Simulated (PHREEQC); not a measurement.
PHREEQC input (ion-association model, wateq4f.dat):

```
SOLUTION 1
  temp 35
  units mol/kgw
  pH 7 charge
  N(5) 0.035
  Pb 0.016
  Cu(2) 0.0015
END
```

Output (species under 1e-12 mol/kgw left out):

```
Initial solution 1.

-----------------------------Solution composition------------------------------

	Elements           Molality       Moles

	Cu(2)             1.500e-03   1.500e-03
	N(5)              3.500e-02   3.500e-02
	Pb                1.600e-02   1.600e-02

----------------------------Description of solution----------------------------

                                       pH  =   4.824      Charge balance
                                       pe  =   4.000
                        Activity of water  =   0.999
                 Ionic strength (mol/kgw)  =   4.687e-02
                       Mass of water (kg)  =   1.000e+00
                 Total alkalinity (eq/kg)  =  -2.986e-17
                       Temperature (°C)  =  35.00
                  Electrical balance (eq)  =  -2.363e-17
 Percent error, 100*(Cat-|An|)/(Cat+|An|)  =  -0.00
                               Iterations  =   8
                                  Total H  = 1.110125e+02
                                  Total O  = 5.561123e+01

----------------------------Distribution of species----------------------------

                                               Log       Log       Log    mole V
   Species          Molality    Activity  Molality  Activity     Gamma  cm³/mol

   H+              1.754e-05   1.499e-05    -4.756    -4.824    -0.068      0.00
   OH-             1.684e-09   1.369e-09    -8.774    -8.864    -0.090     (0)
   H2O             5.551e+01   9.992e-01     1.744    -0.000     0.000     18.12
Cu(2)         1.500e-03
   Cu+2            1.498e-03   7.259e-04    -2.824    -3.139    -0.315     (0)
   CuOH+           5.919e-07   4.840e-07    -6.228    -6.315    -0.087     (0)
   Cu2(OH)2+2      5.865e-07   2.678e-07    -6.232    -6.572    -0.340     (0)
   Cu(OH)2         6.669e-08   6.741e-08    -7.176    -7.171     0.005     (0)
N(5)          3.500e-02
   NO3-            3.219e-02   2.601e-02    -1.492    -1.585    -0.093     (0)
   PbNO3+          2.813e-03   2.313e-03    -2.551    -2.636    -0.085     (0)
Pb            1.600e-02
   Pb+2            1.316e-02   6.012e-03    -1.881    -2.221    -0.340     (0)
   PbNO3+          2.813e-03   2.313e-03    -2.551    -2.636    -0.085     (0)
   PbOH+           9.507e-06   7.815e-06    -5.022    -5.107    -0.085     (0)
   Pb2OH+3         6.136e-06   1.052e-06    -5.212    -5.978    -0.766     (0)
   Pb(OH)2         2.005e-10   2.027e-10    -9.698    -9.693     0.005     (0)
   Pb3(OH)4+2      5.291e-11   2.416e-11   -10.276   -10.617    -0.340     (0)

------------------------------Saturation indices-------------------------------

  Phase               SI** log IAP   log K(308 K,   1 atm)

  Cu(OH)2          -1.77      6.51    8.28  Cu(OH)2
  Cu2(OH)3NO3      -2.22      6.61    8.83  Cu2(OH)3NO3
  H2(g)           -17.65    -20.84   -3.19  H2
  H2O(g)           -1.26     -0.00    1.26  H2O
  Litharge         -4.90      7.43   12.33  PbO
  Massicot         -5.08      7.43   12.51  PbO
  Minium          -31.32     39.93   71.25  Pb3O4
  O2(g)           -44.62    -47.58   -2.96  O2
  Pb(OH)2          -0.39      7.43    7.82  Pb(OH)2
  Pb2O(OH)2       -11.35     14.85   26.20  PbO:Pb(OH)2
  Pb2O3           -28.54     32.50   61.04  Pb2O3
  PbMetal         -14.50    -10.22    4.28  Pb
  PbO:0.3H2O       -5.55      7.43   12.98  PbO:0.33H2O
  Plattnerite     -22.54     25.08   47.62  PbO2
  Tenorite         -0.75      6.51    7.26  CuO

**For a gas, SI = log10(fugacity). Fugacity = pressure * phi / 1 atm.
  For ideal gases, phi = 1.
```

Precipitation was switched off in this run. Rows of some solids may be left out of the saturation table. The pe isn't typed and stays at its default of 4, so the indices of metals, sulfur and redox gases mean little. Solids whose constants lack an enthalpy keep their 25 °C log K in the table.
